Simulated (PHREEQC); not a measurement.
Predominance of Ag at 25 °C: total Ag 1e-06 mol/kgw, in an inert sodium salt; pH is set by adding NaOH or an inert acid, and the ionic strength runs from 0.10 to 0.24 mol/kgw over the map. No CO2 enters from the air. The second axis is pe, inside the stability field of water, with full redox equilibrium. The run lets Ag2O, AgMetal precipitate or redissolve, and no other solid.  Each point names the form that holds most of the Ag.

Model: ion-association model, wateq4f.dat, run in PHREEQC.

**Question.** Which form predominates at each of these points? (1) pH 8, pe 3.5 (Eh 0.21 V); (2) pH 2, pe 11 (Eh 0.65 V); (3) pH 10, pe -2.5 (Eh -0.15 V); (4) pH 6, pe 9.5 (Eh 0.56 V).

**Answer.** (1) AgMetal (solid); (2) Ag+; (3) AgMetal (solid); (4) Ag+.

Phases and species missing from the database can't appear, and slow reactions may keep a real system off this map.
